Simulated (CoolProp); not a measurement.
A single-stage vapour-compression cycle with the fluid: evaporating at 314.15 K (dew point), condensing at 353.15 K (bubble point), superheat 10 K, subcooling 2 K, compressor efficiency 0.8, no pressure losses. The same conditions are run with several fluids, on thermodynamics alone (safety and materials aside).

The numbers come from the reference Helmholtz-energy equation of state of each fluid (propane: Lemmon 2009; vinyl chloride: Thol 2022; R245ca: Zhou 2016; R152A: Outcalt 1996; CF3OCH3 (HFE-143m): Akasaka 2012; c-C4F8 (RC318): Platzer 1990) in CoolProp. The equations of Platzer and Polt are older, rougher fits.

**Question.** Rank propane, vinyl chloride, R245ca, R152A, CF3OCH3 (HFE-143m), c-C4F8 (RC318) by cooling COP, highest first.

**Answer.** vinyl chloride (5.48), R245ca (5.44), R152A (4.98), CF3OCH3 (HFE-143m) (4.66), c-C4F8 (RC318) (4.46), propane (4.35)

```
fluid               pressure ratio  discharge temperature (K)  refrigerating effect (kJ/kg)  volumetric capacity (kJ/m³)
------------------  --------------  -------------------------  ----------------------------  ---------------------------
propane                       2.23                      369.3                           207                         5970
vinyl chloride                2.51                      383.9                           257                         4070
R245ca                        3.19                      358.8                           151                         1420
R152A                         2.51                      376.0                           197                         5390
CF3OCH3 (HFE-143m)            2.48                      366.4                           113                         4580
c-C4F8 (RC318)                2.66                      353.1                          60.2                         2590
```

The compression ends wet for: c-C4F8 (RC318).
